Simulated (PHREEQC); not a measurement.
Predominance of Ag at 25 °C: total Ag 0.0001 mol/kgw, S(6) 0.002, in an inert sodium salt; pH is set by adding NaOH or an inert acid, and the ionic strength runs from 0.11 to 0.25 mol/kgw over the map. No CO2 enters from the air. The second axis is pe, inside the stability field of water, with full redox equilibrium. Solids allowed: Ag2O, Ag2SO4, Acanthite, AgMetal. Others were left out.  Each point names the form that holds most of the Ag.

Computed with PHREEQC (ion-association model, wateq4f.dat).

**Question.** At pe = 7, how does the predominant form change with pH (grid from 1 to 13, step 1)?

**Answer.** AgMetal (solid) at pH 1 to 12; Ag2O (solid) at pH 13.

**Question.** At pe = 1, how does the predominant form change with pH (grid from 1 to 13, step 1)?

**Answer.** Acanthite (solid) at pH 1 to 4; AgMetal (solid) at pH 5 to 13.

Phases and species missing from the database can't appear, and slow reactions may keep a real system off this map.
